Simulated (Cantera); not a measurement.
## Carbothermic reduction: PbO + CO + N₂ + C

Charge: 1 mol PbO, 0.78 mol CO, 1.3 mol N₂, 3 mol C, at 7800 Pa.

Equilibrium computed with Cantera from the NASA thermochemical tables; the gas is ideal and each condensed phase is pure. Candidate condensed phases: C, Pb, PbO, PbO₂, Pb₃O₄; 27 gas species. The numbers say what is thermodynamically allowed, not how fast it happens.

| T (°C) | x CO | x N₂ | x Pb | x CO₂ | x Pb₂ | x CN | n C(graphite) | n Pb(l) |
|---|---|---|---|---|---|---|---|---|
| 650 | 0.493 | 0.447 | 3.25e-5 | 0.0598 | 2.93e-11 | <1e-12 | 2.17 | 1.000 |
| 750 | 0.565 | 0.426 | 0.000342 | 0.00891 | 1.51e-9 | <1e-12 | 2.03 | 0.999 |
| 850 | 0.574 | 0.422 | 0.00234 | 0.00155 | 3.76e-8 | <1e-12 | 2.00 | 0.993 |
| 950 | 0.571 | 0.417 | 0.0116 | 0.000349 | 5.46e-7 | <1e-12 | 2.00 | 0.964 |
| 1050 | 0.552 | 0.403 | 0.0451 | 9.38e-5 | 5.21e-6 | 1.90e-12 | 2.00 | 0.855 |
| 1150 | 0.495 | 0.361 | 0.144 | 2.60e-5 | 3.59e-5 | 2.94e-11 | 2.00 | 0.483 |
| 1250 | 0.436 | 0.319 | 0.245 | 8.07e-6 | 7.42e-5 | 3.12e-10 | 2.00 | 0 |
| 1350 | 0.436 | 0.319 | 0.245 | 3.63e-6 | 5.49e-5 | 2.61e-9 | 2.00 | 0 |
| 1450 | 0.436 | 0.319 | 0.245 | 1.80e-6 | 4.20e-5 | 1.70e-8 | 2.00 | 0 |
| 1550 | 0.436 | 0.319 | 0.245 | 9.67e-7 | 3.31e-5 | 9.02e-8 | 2.00 | 0 |
| 1650 | 0.436 | 0.319 | 0.245 | 5.57e-7 | 2.66e-5 | 4.01e-7 | 2.00 | 0 |
| 1750 | 0.436 | 0.319 | 0.245 | 3.41e-7 | 2.18e-5 | 1.54e-6 | 2.00 | 0 |
| 1850 | 0.436 | 0.319 | 0.245 | 2.19e-7 | 1.82e-5 | 5.17e-6 | 2.00 | 0 |
x: gas mole fraction; n: condensed amount in mol.

From 650 °C to 1150 °C the condensed part is C(graphite) + Pb(l). From 1250 °C to 1850 °C the condensed part is C(graphite). The main Pb-bearing gas is Pb throughout.
